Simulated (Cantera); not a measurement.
# Equilibrium for silicon oxide and oxynitride deposition: TEOS + CO2

A closed system holds: 1 mol TEOS, a varied amount of CO2, equilibrated at 100000 Pa.

These are equilibrium values from Cantera (NASA tables, ideal gas, pure condensed phases), not measurements of a reactor. Candidate condensed phases: C, C6H6, C7H8, C8H18, H2O, Si, SiC, SiO2; 123 gas species. The feed counts by its element totals alone. Mutual solubility and eutectic melting of coexisting phases are not modelled. The tables hold silica as quartz up to 1696 K and as liquid above; real silica turns to tridymite and cristobalite and melts near 1996 K. Rates play no part.

**Question.** Map the stable condensed phases over T = 1225, 1275, 1325, 1375, 1425, 1475, 1525, 1575, 1625, 1675, 1725, 1775, 1825 K and n(CO2) in mol = 0.23, 0.34, 0.51, 0.77, 1.2, 1.7, 2.6, 3.9.

**Answer.** 
```
T in K \ n(CO2) in mol
         0.23 0.34 0.51 0.77  1.2  1.7  2.6  3.9
   1825     A    A    A    A    A    A    A    B
   1775     A    A    A    A    A    A    A    B
   1725     A    A    A    A    A    A    A    C
   1675     C    C    C    C    D    D    D    D
   1625     D    D    D    D    D    D    D    D
   1575     D    D    D    D    D    D    D    D
   1525     D    D    D    D    D    D    D    D
   1475     D    D    D    D    D    D    D    D
   1425     D    D    D    D    D    D    D    D
   1375     D    D    D    D    D    D    D    D
   1325     D    D    D    D    D    D    D    D
   1275     D    D    D    D    D    D    D    D
   1225     D    D    D    D    D    D    D    D
```
A: C + SiC; B: SiC + SiO2; C: C + SiC + SiO2; D: C + SiO2.
